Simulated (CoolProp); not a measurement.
The fluid at 293.15 K and 0.00943 MPa is compressed adiabatically to 0.0484 MPa with isentropic efficiency 0.9. The same conditions are run with several fluids, on thermodynamics alone (safety and materials aside).

The numbers come from the reference Helmholtz-energy equation of state of each fluid (the fluoroketone C6F12O (FK-5-1-12): McLinden 2015; ammonia: Gao 2020; R134a: Tillner-Roth 1994; diethyl ether: Thol 2014; methane: Setzmann 1991) in CoolProp.

```csv
fluid,work (kJ/kg),final temperature (K),final density (kg/m³)
the fluoroketone C6F12O (FK-5-1-12),14.1,310.5,6.14
ammonia,315,436.0,0.228
R134a,46.8,347.3,1.72
diethyl ether,62.7,331.5,1.32
methane,333,431.3,0.217
```
